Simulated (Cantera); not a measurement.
Cantera run, input and output.

```python
import numpy as np
import cantera as ct

gas = ct.Solution("gri30.yaml")
gas.TPX = 1723, 1200000, {'C2H4': 1, 'O2': 7.14, 'N2': 61.4, 'H2O': 3.6}
reactor = ct.IdealGasReactor(gas, energy="on", clone=False)
net = ct.ReactorNet([reactor])
net.rtol, net.atol = 1e-08, 1e-16
show = ['C2H4', 'O2', 'H2O', 'OH', 'H2O2', 'CH2CO']
times = np.geomspace(5e-06, 0.4, 10)

steps = ct.SolutionArray(gas, extra=["t"])
rows = []
print(f"{'t/s':>10s}{'T/K':>9s}{'P/Pa':>11s}" + "".join(f"{s:>11s}" for s in show))
for t in times:
    while net.time < t:
        t_next = net.step()
        steps.append(gas.state, t=t_next)
    rows.append([np.interp(t, steps.t, y) for y in (steps.T, steps.P, *steps(*show).X.T)])
    print(f"{t:10.3e}{rows[-1][0]:9.1f}{rows[-1][1]:11.4g}" + "".join(f"{x:11.3e}" for x in rows[-1][2:]))
rate = np.gradient(steps.T, steps.t)
print("integrator steps:", len(steps.t))
if steps.T.max() > steps.T[0] + 200:
    print(f"time of steepest temperature rise: {steps.t[rate.argmax()]:.4e} s")
gas.TPX = 1723, 1200000, {'C2H4': 1, 'O2': 7.14, 'N2': 61.4, 'H2O': 3.6}
gas.equilibrate("UV")
print(f"equilibrium (UV): T = {gas.T:.1f} K  " + "  ".join(f"{s} {gas[s].X[0]:.3e}" for s in show))
```

Output:

```
       t/s      T/K       P/Pa       C2H4         O2        H2O         OH       H2O2      CH2CO
 5.000e-06   2093.3  1.478e+06  5.330e-10  6.301e-02  7.056e-02  5.484e-03  9.786e-07  5.392e-06
 1.753e-05   2289.4  1.598e+06  1.472e-22  5.650e-02  7.421e-02  3.381e-03  3.990e-07  4.591e-15
 6.145e-05   2314.7  1.614e+06  2.361e-24  5.604e-02  7.507e-02  2.420e-03  3.282e-07  2.473e-16
 2.154e-04   2314.7  1.614e+06  6.186e-26  5.600e-02  7.508e-02  2.410e-03  3.276e-07  7.748e-18
 7.553e-04   2314.1  1.613e+06  1.850e-30  5.589e-02  7.508e-02  2.403e-03  3.267e-07  2.271e-22
 2.648e-03   2312.0  1.612e+06  9.288e-31  5.551e-02  7.510e-02  2.382e-03  3.238e-07  1.162e-22
 9.283e-03   2306.1  1.608e+06  7.900e-31  5.446e-02  7.513e-02  2.322e-03  3.158e-07  1.018e-22
 3.255e-02   2296.5  1.601e+06  5.820e-31  5.276e-02  7.519e-02  2.227e-03  3.030e-07  8.180e-23
 1.141e-01   2293.0  1.598e+06  9.733e-31  5.213e-02  7.521e-02  2.192e-03  2.983e-07  7.536e-23
 4.000e-01   2292.9  1.598e+06  5.540e-31  5.212e-02  7.521e-02  2.192e-03  2.983e-07  7.529e-23
integrator steps: 1464
time of steepest temperature rise: 3.3359e-06 s
equilibrium (UV): T = 2292.9 K  C2H4 7.042e-31  O2 5.212e-02  H2O 7.521e-02  OH 2.192e-03  H2O2 2.983e-07  CH2CO 1.100e-22
```

Computed with Cantera and GRI-Mech 3.0 (53 species, 325 reactions). GRI-Mech 3.0 was tuned for natural gas; its chemistry of ethylene as a main component is partial and can be far from experiment. The pressure lies above the range GRI-Mech 3.0 was tuned for (to about 10 atm).
